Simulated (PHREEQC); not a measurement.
## Alkaline etch or developer

Consider water at 25 °C with 0.059 mol NaOH, 0.00052 mol H4SiO4 and 0.00032 mol (CH3)4NCl per kg of water. Closed to the air; pH follows from the charge balance.

Model: ion-association model, phreeqc.dat, run in PHREEQC.

Task: Give the saturation index SI = log(IAP/K) of SiO2(a) (SiO2), Chalcedony (SiO2), Quartz (SiO2), before anything precipitates. Which could form?

Result: SiO2(a) -3.69; Chalcedony -2.85; Quartz -2.42. All of them are undersaturated. (pH 12.66.)

(CH3)4N+ isn't in the database: it is added as a free cation with an ion size of 4 Å.
